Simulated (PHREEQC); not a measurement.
**Acid mine or pickling water: speciation**

Synthetic water in mg/kgw, 20 °C, pH 3.02, pe 13:

```json
[
 {"constituent": "Na", "mg/kgw": "68.5"},
 {"constituent": "K", "mg/kgw": "2.16"},
 {"constituent": "Ca", "mg/kgw": "212"},
 {"constituent": "Mg", "mg/kgw": "77.5"},
 {"constituent": "Cl", "mg/kgw": "210"},
 {"constituent": "S(6) as SO4", "mg/kgw": "760"},
 {"constituent": "Ba", "mg/kgw": "1.52"},
 {"constituent": "Mn(2)", "mg/kgw": "0.622"},
 {"constituent": "Al", "mg/kgw": "6.01"}
]
```

Valence states are taken as typed.

Equilibrium calculation in PHREEQC: ion-association model, phreeqc.dat.

Give the saturation index SI = log(IAP/K) of Barite (BaSO4), Gypsum (CaSO4:2H2O), Gibbsite (Al(OH)3), before anything precipitates. Which could form?

Barite +1.88; Gypsum -0.60; Gibbsite -4.15. Supersaturated: Barite. (pH 3.02.)
